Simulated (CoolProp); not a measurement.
The numbers come from the reference Helmholtz-energy equation of state, Akasaka 2012 in CoolProp.

Q: Give the vapour pressure (MPa), liquid density (kg/m³), vapour density (kg/m³), liquid cp (kJ/(kg K)) of saturated CF3OCH3 (HFE-143m) at -15.65, 34.05, 41.15 °C.

A: 
| T (°C) | p (MPa) | liquid density (kg/m³) | vapour density (kg/m³) | liquid cp (kJ/(kg K)) |
|---|---|---|---|---|
| -15.65 | 0.142 | 1210 | 7.05 | 1.36 |
| 34.05 | 0.742 | 1060 | 35.6 | 1.51 |
| 41.15 | 0.898 | 1030 | 43.4 | 1.55 |
